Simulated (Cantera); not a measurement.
A perfectly stirred reactor is fed with C₂H₆ : O₂ : N₂ = 1 : 3.65 : 13.7 (molar parts), equivalence ratio 0.96, at 0.340 bar; it is adiabatic with a 450 K inlet, and is followed from long to short residence time, starting on the burning branch (τ in s: 0.052, 0.023, 0.01, 0.0044, 0.0019, 0.00083, 0.00036, 0.00016, 7e-05, 3e-05, 1.3e-05).

Cantera simulation using GRI-Mech 3.0 (53 species, 325 reactions); the numbers are that mechanism's predictions, not measurements.

Task: What does this change do: pressure from 0.340 bar to 10.0 bar?

Result: 
| quantity | before | after |
|---|---|---|
| blow-out, bracketed by the residence times tried | burning at 0.160 ms, out at 70.0 µs | burning at 30.0 µs, out at 13.0 µs |
| x(C₂H₆) at τ = 52.0 ms | 7.28e-7 | 5.75e-8 |
| x(O₂) at τ = 52.0 ms | 0.0182 | 0.00946 |
| x(C₂H₄) at τ = 52.0 ms | 1.16e-6 | 1.60e-7 |
| x(N₂O) at τ = 52.0 ms | 8.03e-8 | 6.26e-7 |
| x(NO) at τ = 52.0 ms | 0.000920 | 0.00259 |
| x(C₂H₆) at τ = 0.830 ms | 3.56e-5 | 3.25e-6 |
| x(O₂) at τ = 0.830 ms | 0.0300 | 0.0135 |
| x(C₂H₄) at τ = 0.830 ms | 1.59e-5 | 8.10e-6 |
| x(N₂O) at τ = 0.830 ms | 4.18e-8 | 8.52e-7 |
| x(NO) at τ = 0.830 ms | 5.50e-5 | 0.000484 |

Task: What does this change do: O2 3.65 to 2.4 parts?

Result: 
| quantity | before | after |
|---|---|---|
| blow-out, bracketed by the residence times tried | burning at 0.160 ms, out at 70.0 µs | burning at 4.40 ms, out at 1.90 ms |
| x(C₂H₆) at τ = 52.0 ms | 7.28e-7 | 1.36e-5 |
| x(O₂) at τ = 52.0 ms | 0.0182 | 0.000567 |
| x(C₂H₄) at τ = 52.0 ms | 1.16e-6 | 3.01e-5 |
| x(N₂O) at τ = 52.0 ms | 8.03e-8 | 3.02e-8 |
| x(NO) at τ = 52.0 ms | 0.000920 | 5.39e-5 |
| x(C₂H₆) at τ = 0.830 ms | 3.56e-5 | 0.0585 |
| x(O₂) at τ = 0.830 ms | 0.0300 | 0.140 |
| x(C₂H₄) at τ = 0.830 ms | 1.59e-5 | <1e-12 |
| x(N₂O) at τ = 0.830 ms | 4.18e-8 | <1e-12 |
| x(NO) at τ = 0.830 ms | 5.50e-5 | <1e-12 |
